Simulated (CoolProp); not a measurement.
A single-stage vapour-compression cycle with the fluid: evaporating at 305.15 K (dew point), condensing at 374.15 K (bubble point), superheat 0 K, subcooling 8 K, compressor efficiency 0.65, no pressure losses. The same conditions are run with several fluids, on thermodynamics alone (safety and materials aside).

Values from CoolProp's reference Helmholtz-energy equation of state of each fluid (R1234ze(E): Thol 2016; R1336mzz(E): Akasaka 2023; R365MFC: Lemmon 2016; R152A: Outcalt 1996; R1336mzz(Z): McLinden 2020; the fluoroketone C6F12O (FK-5-1-12): McLinden 2015).

Q: Rank R1234ze(E), R1336mzz(E), R365MFC, R152A, R1336mzz(Z), the fluoroketone C6F12O (FK-5-1-12) by cooling COP, highest first.

A: R365MFC (2.00), R1336mzz(Z) (1.95), R152A (1.82), R1336mzz(E) (1.65), R1234ze(E) (1.52), the fluoroketone C6F12O (FK-5-1-12) (1.16)

```tsv
fluid	pressure ratio	discharge temperature (K)	refrigerating effect (kJ/kg)	volumetric capacity (kJ/m³)
R1234ze(E)	5.04	384.5	65.9	2130
R1336mzz(E)	6.23	374.2	59.8	1050
R365MFC	8.04	374.2	103	466
R152A	4.89	404.3	145	3270
R1336mzz(Z)	7.53	374.1	85.6	560
the fluoroketone C6F12O (FK-5-1-12)	8.52	374.2	23.4	163
```

The compression ends wet for: R1336mzz(E); R365MFC; R1336mzz(Z); the fluoroketone C6F12O (FK-5-1-12).
